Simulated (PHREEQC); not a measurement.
PHREEQC input (ion-association model, phreeqc.dat):

```
SOLUTION 1
  temp 87
  units mol/kgw
  pH 7 charge
  Cl 0.0062
  Pb 0.0031
  S(6) 0.46
  K 0.65
  Si 6.1e-05
  Na 0.000122
END
```

Output (species under 1e-10 mol/kgw left out):

```
Initial solution 1.

-----------------------------Solution composition------------------------------

	Elements           Molality       Moles

	Cl                6.200e-03   6.200e-03
	K                 6.500e-01   6.500e-01
	Na                1.220e-04   1.220e-04
	Pb                3.100e-03   3.100e-03
	S(6)              4.600e-01   4.600e-01
	Si                6.100e-05   6.100e-05

----------------------------Description of solution----------------------------

                                       pH  =   1.627      Charge balance
                                       pe  =   4.000
    Specific Conductance (µS/cm,  87°C)  = 135449
                        Density (g/cm³)  =   1.01409
                               Volume (L)  =   1.05587
                        Activity of water  =   0.983
                 Ionic strength (mol/kgw)  =   6.610e-01
                       Mass of water (kg)  =   1.000e+00
                 Total alkalinity (eq/kg)  =  -2.699e-01
                       Temperature (°C)  =  87.00
                  Electrical balance (eq)  =  -5.264e-10
 Percent error, 100*(Cat-|An|)/(Cat+|An|)  =  -0.00
                               Iterations  =  10
                                  Total H  = 1.112826e+02
                                  Total O  = 5.734646e+01

----------------------------Distribution of species----------------------------

                                               Log       Log       Log    mole V
   Species          Molality    Activity  Molality  Activity     Gamma  cm³/mol

   H+              3.226e-02   2.361e-02    -1.491    -1.627    -0.136      0.00
   H2O             5.551e+01   9.825e-01     1.744    -0.008     0.000     18.63
Cl            6.200e-03
   Cl-             6.042e-03   3.602e-03    -2.219    -2.443    -0.225     18.24
   PbCl+           1.571e-04   1.124e-04    -3.804    -3.949    -0.145      9.51
   PbCl2           2.114e-07   2.461e-07    -6.675    -6.609     0.066     37.67
   PbCl3-          1.351e-09   9.666e-10    -8.869    -9.015    -0.145     70.44
K             6.500e-01
   K+              5.279e-01   3.106e-01    -0.277    -0.508    -0.230     10.78
   KSO4-           1.221e-01   7.894e-02    -0.913    -1.103    -0.190     35.02
Na            1.220e-04
   Na+             1.101e-04   7.482e-05    -3.958    -4.126    -0.168      0.98
   NaSO4-          1.187e-05   7.669e-06    -4.926    -5.115    -0.190     17.12
Pb            3.100e-03
   PbSO4           1.566e-03   1.824e-03    -2.805    -2.739     0.066     (0)
   Pb+2            8.372e-04   2.196e-04    -3.077    -3.658    -0.581    -14.78
   Pb(SO4)2-2      5.390e-04   1.414e-04    -3.268    -3.850    -0.581     (0)
   PbCl+           1.571e-04   1.124e-04    -3.804    -3.949    -0.145      9.51
   PbCl2           2.114e-07   2.461e-07    -6.675    -6.609     0.066     37.67
   PbCl3-          1.351e-09   9.666e-10    -8.869    -9.015    -0.145     70.44
   PbOH+           2.490e-10   1.782e-10    -9.604    -9.749    -0.145     (0)
S(6)          4.600e-01
   HSO4-           2.376e-01   1.701e-01    -0.624    -0.769    -0.145     42.36
   KSO4-           1.221e-01   7.894e-02    -0.913    -1.103    -0.190     35.02
   SO4-2           9.758e-02   1.477e-02    -1.011    -1.831    -0.820     19.76
   PbSO4           1.566e-03   1.824e-03    -2.805    -2.739     0.066     (0)
   Pb(SO4)2-2      5.390e-04   1.414e-04    -3.268    -3.850    -0.581     (0)
   NaSO4-          1.187e-05   7.669e-06    -4.926    -5.115    -0.190     17.12
Si            6.100e-05
   H4SiO4          6.100e-05   7.103e-05    -4.215    -4.149     0.066     49.17

------------------------------Saturation indices-------------------------------

  Phase               SI** log IAP   log K(360 K,   1 atm)

  Anglesite         2.03     -5.49   -7.52  PbSO4
  Chalcedony       -1.18     -4.13   -2.96  SiO2
  H2(g)           -11.51    -14.63   -3.12  H2
  H2O(g)           -0.22     -0.01    0.21  H2O
  Halite           -8.18     -6.57    1.61  NaCl
  O2(g)           -43.47    -46.58   -3.11  O2
  Pb(OH)2          -6.80     -0.42    6.38  Pb(OH)2
  Quartz           -0.91     -4.13   -3.22  SiO2
  SiO2(a)          -1.84     -4.13   -2.29  SiO2
  Sylvite          -4.11     -2.95    1.16  KCl

**For a gas, SI = log10(fugacity). Fugacity = pressure * phi / 1 atm.
  For ideal gases, phi = 1.
```

This is a speciation only: nothing precipitates in the calculation. Saturation is exceeded, for instance for Anglesite; the values hold only as long as no solid forms. Away from 25 °C the constants follow the database's enthalpies or fits; those with neither stay at their 25 °C values. Rows of some solids may be left out of the saturation table. The pe isn't typed and stays at its default of 4, so the indices of metals, sulfur and redox gases mean little. Solids whose constants lack an enthalpy keep their 25 °C log K in the table.
